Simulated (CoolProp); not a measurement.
A single-stage vapour-compression cycle with the fluid: evaporating at 194.15 K (dew point), condensing at 228.15 K (bubble point), superheat 5 K, subcooling 2 K, compressor efficiency 0.75, no pressure losses. The same conditions are run with several fluids, on thermodynamics alone (safety and materials aside).

Computed with CoolProp (reference Helmholtz-energy equation of state of each fluid (ethylene: Smukala 2000; propane: Lemmon 2009; R143a: Lemmon and Jacobsen 2000; C2F6 (R116): Lemmon 2006; carbonyl sulfide: Lemmon 2006; CHF3 (R23): Penoncello 2003)).

```csv
fluid,cooling COP,pressure ratio,discharge temperature (K),refrigerating effect (kJ/kg),volumetric capacity (kJ/m³)
ethylene,3.50,3.50,283.3,366,2380
propane,___,6.39,275.0,399,149
R143a,3.77,6.69,271.0,210,182
C2F6 (R116),___,4.66,243.3,88.9,744
carbonyl sulfide,3.65,6.03,323.0,293,227
CHF3 (R23),3.60,4.86,287.3,___,1060
```

Task: Fill in the missing entries.

Result: 
- propane, cooling COP: 3.80
- C2F6 (R116), cooling COP: 3.58
- CHF3 (R23), refrigerating effect (kJ/kg): 199
